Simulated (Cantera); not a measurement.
What does this Cantera script print?

```python
import numpy as np
import cantera as ct

gas_names = [...]  # 87 gases of nasa_gas.yaml made of C, H, Si
cond_names = """
    C(gr) C6H6(L) C7H8(L) C8H18(L),n-octa Si(cr) Si(L) SiC(b)
""".split()


# ... load() reads the species with a 1 bar reference pressure and builds the phases ...
atoms = {
    'CH3SiH3': {'C': 1, 'H': 6, 'Si': 1},
    'C3H8': {'C': 3, 'H': 8},
    'H2': {'H': 2},
}
top_T = {'C(gr)': 4500, 'SiC(b)': 3050}  # K; cautious upper limits of use, not melting points


# ... equilibrate(T, P, feed) seeds the gas with the atoms and calls Mixture.equilibrate('TP', solver="vcs", rtol=1e-11, max_steps=5000) ...
results = []
P = 19000  # Pa
for T in [1375, 1425, 1475, 1525, 1575, 1625, 1675, 1725, 1775, 1825, 1875, 1925, 1975]:
    for m in [16, 27, 46, 80, 140, 240, 400, 690, 1200]:
        feed = {'CH3SiH3': 1, 'C3H8': 0.02, 'H2': m}  # mol
        mix = equilibrate(T, P, feed)
        results.append((T, P, feed, dict(zip(mix.species_names, mix.species_moles))))

for T, P, feed, n in results:
    print(f"{T:7g} {feed['H2']:10.4g}  " + (" + ".join(c for c in cond_names if n.get(c, 0) > 1e-12) or "gas only"))
```

It prints:

```
   1375         16  C(gr) + SiC(b)
   1375         27  C(gr) + SiC(b)
   1375         46  C(gr) + SiC(b)
   1375         80  SiC(b)
   1375        140  SiC(b)
   1375        240  SiC(b)
   1375        400  SiC(b)
   1375        690  SiC(b)
   1375       1200  SiC(b)
   1425         16  C(gr) + SiC(b)
   1425         27  C(gr) + SiC(b)
   1425         46  C(gr) + SiC(b)
   1425         80  SiC(b)
   1425        140  SiC(b)
   1425        240  SiC(b)
   1425        400  SiC(b)
   1425        690  SiC(b)
   1425       1200  SiC(b)
   1475         16  C(gr) + SiC(b)
   1475         27  C(gr) + SiC(b)
   1475         46  C(gr) + SiC(b)
   1475         80  C(gr) + SiC(b)
   1475        140  SiC(b)
   1475        240  SiC(b)
   1475        400  SiC(b)
   1475        690  SiC(b)
   1475       1200  SiC(b)
   1525         16  C(gr) + SiC(b)
   1525         27  C(gr) + SiC(b)
   1525         46  C(gr) + SiC(b)
   1525         80  C(gr) + SiC(b)
   1525        140  SiC(b)
   1525        240  SiC(b)
   1525        400  SiC(b)
   1525        690  SiC(b)
   1525       1200  SiC(b)
   1575         16  C(gr) + SiC(b)
   1575         27  C(gr) + SiC(b)
   1575         46  C(gr) + SiC(b)
   1575         80  C(gr) + SiC(b)
   1575        140  C(gr) + SiC(b)
   1575        240  SiC(b)
   1575        400  SiC(b)
   1575        690  SiC(b)
   1575       1200  SiC(b)
   1625         16  C(gr) + SiC(b)
   1625         27  C(gr) + SiC(b)
   1625         46  C(gr) + SiC(b)
   1625         80  C(gr) + SiC(b)
   1625        140  C(gr) + SiC(b)
   1625        240  SiC(b)
   1625        400  SiC(b)
   1625        690  SiC(b)
   1625       1200  SiC(b)
   1675         16  C(gr) + SiC(b)
   1675         27  C(gr) + SiC(b)
   1675         46  C(gr) + SiC(b)
   1675         80  C(gr) + SiC(b)
   1675        140  C(gr) + SiC(b)
   1675        240  SiC(b)
   1675        400  SiC(b)
   1675        690  SiC(b)
   1675       1200  SiC(b)
   1725         16  C(gr) + SiC(b)
   1725         27  C(gr) + SiC(b)
   1725         46  C(gr) + SiC(b)
   1725         80  C(gr) + SiC(b)
   1725        140  C(gr) + SiC(b)
   1725        240  SiC(b)
   1725        400  SiC(b)
   1725        690  SiC(b)
   1725       1200  SiC(b)
   1775         16  C(gr) + SiC(b)
   1775         27  C(gr) + SiC(b)
   1775         46  C(gr) + SiC(b)
   1775         80  C(gr) + SiC(b)
   1775        140  SiC(b)
   1775        240  SiC(b)
   1775        400  SiC(b)
   1775        690  SiC(b)
   1775       1200  SiC(b)
   1825         16  C(gr) + SiC(b)
   1825         27  C(gr) + SiC(b)
   1825         46  C(gr) + SiC(b)
   1825         80  C(gr) + SiC(b)
   1825        140  SiC(b)
   1825        240  SiC(b)
   1825        400  SiC(b)
   1825        690  SiC(b)
   1825       1200  SiC(b)
   1875         16  C(gr) + SiC(b)
   1875         27  C(gr) + SiC(b)
   1875         46  C(gr) + SiC(b)
   1875         80  SiC(b)
   1875        140  SiC(b)
   1875        240  SiC(b)
   1875        400  SiC(b)
   1875        690  SiC(b)
   1875       1200  SiC(b)
   1925         16  C(gr) + SiC(b)
   1925         27  C(gr) + SiC(b)
   1925         46  C(gr) + SiC(b)
   1925         80  SiC(b)
   1925        140  SiC(b)
   1925        240  SiC(b)
   1925        400  SiC(b)
   1925        690  SiC(b)
   1925       1200  SiC(b)
   1975         16  C(gr) + SiC(b)
   1975         27  C(gr) + SiC(b)
   1975         46  SiC(b)
   1975         80  SiC(b)
   1975        140  SiC(b)
   1975        240  SiC(b)
   1975        400  SiC(b)
   1975        690  SiC(b)
   1975       1200  SiC(b)
```

Method: chemical equilibrium by Gibbs-energy minimisation in Cantera with the NASA 1993 tables (ideal gas, pure condensed phases). The feed counts by its element totals alone.
